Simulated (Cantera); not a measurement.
Ti(NMe2)4 + H2O + H2 (titanium nitride, carbide and oxide coatings)

Feed: 1 mol Ti(NMe2)4, 0.27 mol H2O, 3.9 mol H2, at 64.0 Pa.

Cantera equilibrium calculation (NASA polynomials, part measured and part estimated; ideal gas, pure solids and liquids). Candidate condensed phases: C, C6H6, C7H8, C8H18, H2O, Ti, TiC, TiN, TiO, TiO2, Ti2O3, Ti3O5, Ti4O7; 139 gas species. The feed counts by its element totals alone. TiN, TiC: taken at fixed stoichiometry. Condensed phases not in the tables: solid solutions among these carbides, nitrides and lower oxides. Kinetics and transport are ignored.

| T (K) | x H2 | x N2 | x CO | x H | x HCN | x CH4 | x C2H2 (acetylene) | n C(graphite) | n TiN(s) | n TiC(s) |
|---|---|---|---|---|---|---|---|---|---|---|
| 1075 | 0.901 | 0.0836 | 0.0150 | 5.51e-7 | 4.35e-6 | 2.34e-5 | 6.78e-9 | 7.73 | 1.00 | 0 |
| 1125 | 0.901 | 0.0836 | 0.0150 | 1.67e-6 | 8.43e-6 | 1.50e-5 | 2.07e-8 | 7.73 | 1.00 | 0 |
| 1175 | 0.901 | 0.0836 | 0.0150 | 4.60e-6 | 1.54e-5 | 9.96e-6 | 5.74e-8 | 7.73 | 1.00 | 0 |
| 1225 | 0.901 | 0.0836 | 0.0150 | 1.17e-5 | 2.68e-5 | 6.83e-6 | 1.46e-7 | 7.73 | 1.00 | 0 |
| 1275 | 0.877 | 0.108 | 0.0146 | 2.73e-5 | 5.02e-5 | 4.56e-6 | 3.37e-7 | 6.73 | 0 | 1.00 |
| 1325 | 0.877 | 0.108 | 0.0146 | 6.05e-5 | 8.04e-5 | 3.30e-6 | 7.46e-7 | 6.73 | 0 | 1.00 |
| 1375 | 0.877 | 0.108 | 0.0146 | 0.000127 | 0.000124 | 2.45e-6 | 1.56e-6 | 6.73 | 0 | 1.00 |
| 1425 | 0.877 | 0.108 | 0.0146 | 0.000252 | 0.000187 | 1.85e-6 | 3.09e-6 | 6.73 | 0 | 1.00 |
| 1475 | 0.876 | 0.108 | 0.0146 | 0.000480 | 0.000272 | 1.43e-6 | 5.84e-6 | 6.72 | 0 | 1.00 |
| 1525 | 0.876 | 0.108 | 0.0146 | 0.000875 | 0.000387 | 1.12e-6 | 1.06e-5 | 6.72 | 0 | 1.00 |
| 1575 | 0.875 | 0.108 | 0.0146 | 0.00154 | 0.000538 | 8.91e-7 | 1.85e-5 | 6.72 | 0 | 1.00 |
x: gas mole fraction; n: condensed amount in mol.

From 1075 K to 1225 K the condensed part is C(graphite) + TiN(s). From 1275 K to 1575 K the condensed part is C(graphite) + TiC(s).
